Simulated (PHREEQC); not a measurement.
A solution holds 0.0024 mol/kgw HF, 0.05 mol/kgw (NH4)2SiF6, 0.097 mol/kgw H3PO4 and 0.0029 mol/kgw HCl, at 20 °C. Closed to the air; pH follows from the charge balance.

Model: ion-association model, phreeqc.dat, run in PHREEQC.

**Question.** Give the saturation index SI = log(IAP/K) of Quartz (SiO2), SiO2(a) (SiO2), Chalcedony (SiO2), before anything precipitates. Which could form?

**Answer.** Quartz +0.84; SiO2(a) -0.46; Chalcedony +0.40. Supersaturated: Quartz, Chalcedony. (pH 1.61.)

SiF6-2 is the database's only silicon fluoride.

A positive SI says that a solid can form, not how fast.
